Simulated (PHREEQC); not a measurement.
PHREEQC input (ion-association model, phreeqc.dat):

```
SOLUTION 1
  temp 40
  units mol/kgw
  pH 7 charge
  Cl 0.0034
  Zn 0.0017
  S(6) 0.00038
  Fe(2) 0.00038
END
```

Output:

```
Initial solution 1.

-----------------------------Solution composition------------------------------

	Elements           Molality       Moles

	Cl                3.400e-03   3.400e-03
	Fe(2)             3.800e-04   3.800e-04
	S(6)              3.800e-04   3.800e-04
	Zn                1.700e-03   1.700e-03

----------------------------Description of solution----------------------------

                                       pH  =   5.697      Charge balance
                                       pe  =   4.000
    Specific Conductance (µS/cm,  40°C)  = 648
                        Density (g/cm³)  =   0.99248
                               Volume (L)  =   1.00787
                        Activity of water  =   1.000
                 Ionic strength (mol/kgw)  =   6.264e-03
                       Mass of water (kg)  =   1.000e+00
                 Total alkalinity (eq/kg)  =   8.366e-18
                       Temperature (°C)  =  40.00
                  Electrical balance (eq)  =   2.269e-16
 Percent error, 100*(Cat-|An|)/(Cat+|An|)  =   0.00
                               Iterations  =   6
                                  Total H  = 1.110124e+02
                                  Total O  = 5.550774e+01

----------------------------Distribution of species----------------------------

                                               Log       Log       Log    mole V
   Species          Molality    Activity  Molality  Activity     Gamma  cm³/mol

   H+              2.170e-06   2.009e-06    -5.663    -5.697    -0.034      0.00
   OH-             1.591e-08   1.457e-08    -7.798    -7.836    -0.038     -3.73
   H2O             5.551e+01   9.999e-01     1.744    -0.000     0.000     18.16
Cl            3.400e-03
   Cl-             3.379e-03   3.097e-03    -2.471    -2.509    -0.038     18.34
   ZnCl+           1.964e-05   1.801e-05    -4.707    -4.744    -0.038     -1.77
   FeCl+           1.225e-06   1.124e-06    -5.912    -5.949    -0.037     (0)
   ZnCl2           6.178e-08   6.187e-08    -7.209    -7.209     0.001     77.90
   ZnOHCl          5.867e-08   5.875e-08    -7.232    -7.231     0.001     (0)
   ZnCl3-          2.554e-10   2.343e-10    -9.593    -9.630    -0.038     18.06
   ZnCl4-2         5.709e-13   4.072e-13   -12.243   -12.390    -0.147    146.81
Fe(2)         3.800e-04
   Fe+2            3.656e-04   2.628e-04    -3.437    -3.580    -0.143    -21.23
   FeSO4           1.304e-05   1.306e-05    -4.885    -4.884     0.001      6.05
   FeCl+           1.225e-06   1.124e-06    -5.912    -5.949    -0.037     (0)
   FeOH+           1.308e-07   1.202e-07    -6.883    -6.920    -0.037     (0)
   FeHSO4+         2.046e-10   1.877e-10    -9.689    -9.727    -0.037     (0)
   Fe(OH)2         1.762e-12   1.764e-12   -11.754   -11.753     0.001     (0)
   Fe(OH)3-        4.084e-17   3.754e-17   -16.389   -16.426    -0.037     (0)
H(0)          4.950e-23
   H2              2.475e-23   2.478e-23   -22.606   -22.606     0.001     28.59
O(0)          0.000e+00
   O2              0.000e+00   0.000e+00   -42.560   -42.559     0.001     31.40
S(6)          3.800e-04
   SO4-2           3.019e-04   2.152e-04    -3.520    -3.667    -0.147     15.98
   ZnSO4           6.472e-05   6.481e-05    -4.189    -4.188     0.001     19.74
   FeSO4           1.304e-05   1.306e-05    -4.885    -4.884     0.001      6.05
   Zn(SO4)2-2      1.434e-07   1.016e-07    -6.843    -6.993    -0.150     -2.52
   HSO4-           6.476e-08   5.941e-08    -7.189    -7.226    -0.037     41.06
   FeHSO4+         2.046e-10   1.877e-10    -9.689    -9.727    -0.037     (0)
Zn            1.700e-03
   Zn+2            1.613e-03   1.151e-03    -2.792    -2.939    -0.147    -26.13
   ZnSO4           6.472e-05   6.481e-05    -4.189    -4.188     0.001     19.74
   ZnCl+           1.964e-05   1.801e-05    -4.707    -4.744    -0.038     -1.77
   ZnOH+           2.023e-06   1.856e-06    -5.694    -5.732    -0.037     (0)
   Zn(SO4)2-2      1.434e-07   1.016e-07    -6.843    -6.993    -0.150     -2.52
   ZnCl2           6.178e-08   6.187e-08    -7.209    -7.209     0.001     77.90
   ZnOHCl          5.867e-08   5.875e-08    -7.232    -7.231     0.001     (0)
   Zn(OH)2         3.584e-09   3.589e-09    -8.446    -8.445     0.001     (0)
   ZnCl3-          2.554e-10   2.343e-10    -9.593    -9.630    -0.038     18.06
   ZnCl4-2         5.709e-13   4.072e-13   -12.243   -12.390    -0.147    146.81
   Zn(OH)3-        6.158e-15   5.649e-15   -14.211   -14.248    -0.037     (0)
   Zn(OH)4-2       6.292e-22   4.456e-22   -21.201   -21.351    -0.150     (0)

------------------------------Saturation indices-------------------------------

  Phase               SI** log IAP   log K(313 K,   1 atm)

  H2(g)           -19.48    -22.61   -3.13  H2
  H2O(g)           -1.14     -0.00    1.14  H2O
  Melanterite      -5.20     -7.25   -2.05  FeSO4:7H2O
  O2(g)           -39.57    -42.56   -2.98  O2
  Zn(OH)2(e)       -3.04      8.46   11.50  Zn(OH)2

**For a gas, SI = log10(fugacity). Fugacity = pressure * phi / 1 atm.
  For ideal gases, phi = 1.
```

No solid was allowed to form. At this temperature some constants are extrapolated from 25 °C, and those without enthalpy data are left unchanged. Rows of some solids may be left out of the saturation table. The pe isn't typed and stays at its default of 4, so the indices of metals, sulfur and redox gases mean little. Solids whose constants lack an enthalpy keep their 25 °C log K in the table.
